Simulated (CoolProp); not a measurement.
A simple Rankine cycle with diethyl ether: condensing at 317.15 K, boiler at 1.49 MPa, turbine inlet 428.4 K, turbine efficiency 0.8, pump efficiency 0.8, no recuperator. Each further row changes one setting.

Model: reference Helmholtz-energy equation of state, Thol 2014, in CoolProp.

| case | thermal efficiency (%) | net work (kJ/kg) | heat in (kJ/kg) | turbine exit temperature (K) | volume ratio over the turbine |
|---|---|---|---|---|---|
| as stated | 13.8 | 72.1 | 522 | 371.6 | 11.6 |
| turbine inlet 448.4 K | 13.7 | 77.9 | 571 | 393.6 | 11.2 |
| condensing temperature 309.15 K | 14.9 | 80.6 | ? | 366.5 | ? |
| boiler pressure 1.04 MPa | 12.1 | ? | 538 | 383.7 | 7.58 |
| turbine efficiency 0.7 | ? | 62.8 | 522 | 376.5 | 11.8 |

Task: Some entries are withheld; supply them.

Result: 
- condensing temperature 309.15 K, heat in (kJ/kg): 541
- condensing temperature 309.15 K, volume ratio over the turbine: 15.2
- boiler pressure 1.04 MPa, net work (kJ/kg): 65.0
- turbine efficiency 0.7, thermal efficiency (%): 12.0
